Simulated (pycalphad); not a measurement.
Computed with pycalphad from the COST 507 light-alloy database (1999), at 1 atm. The database dates from 1999; later assessments differ in places, in temperatures and in the compounds included. Amounts are mole fractions of atoms.

Give the equilibrium state of Al-21.4Si-8.58C (at.%) at 1352 °C.

LIQUID, fraction 0.808, with 23.9 Si, 0.03 C at.%; AL4SIC4, fraction 0.192, with 11.1 Si, 44.4 C at.%.

Give the equilibrium state of Al-21.4Si-8.58C (at.%) at 677 °C.

LIQUID, fraction 0.828, with 15.7 Si, <0.01 C at.%; CSI, fraction 0.166, with 50.0 Si, 50.0 C at.%; AL4SIC4, fraction 0.006, with 11.1 Si, 44.4 C at.%.

Database names, with the compositions (at.%) that they take in these runs: AL4SIC4: Al 44 C 44 Si 11; CSI: Si 50 C 50.
